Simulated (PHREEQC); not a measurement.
Make-up at 25 °C: 0.0022 mol NaAsO2, 0.038 mol NH3 and 0.018 mol NaCl per kg of water. Closed to the air; pH follows from the charge balance.

All values are PHREEQC results (ion-association model, wateq4f.dat), not measurements.

Each row changes one thing in this solution. This is a speciation only: nothing precipitates in the calculation.

```
case                                                pH  ionic strength (mol/kgw)  NH4+ (mol/kgw)  SI of Halite (NaCl)
-----------------------------------------------  -----  ------------------------  --------------  -------------------
as made                                          10.91                    0.0211        0.000916                -5.15
NH3 from 0.038 to 0.0342 mol/kgw                     …                    0.0211        0.000866                -5.15
NH3 from 0.038 to 0.0418 mol/kgw                     …                    0.0212        0.000963                -5.15
temperature from 25 to 45 °C                         …                    0.0211        0.000929                -5.19
NaAsO2 replaced by NaH2PO4 at the same molality      …                    0.0250         0.00258                -5.16
```

Q: Some entries are withheld; supply them.

A: 
- NH3 from 0.038 to 0.0342 mol/kgw, pH: 10.89
- NH3 from 0.038 to 0.0418 mol/kgw, pH: 10.93
- temperature from 25 to 45 °C, pH: 10.34
- NaAsO2 replaced by NaH2PO4 at the same molality, pH: 10.45

Species that the database lacks are ignored. Away from 25 °C the constants follow the database's enthalpies or fits; those with neither stay at their 25 °C values.
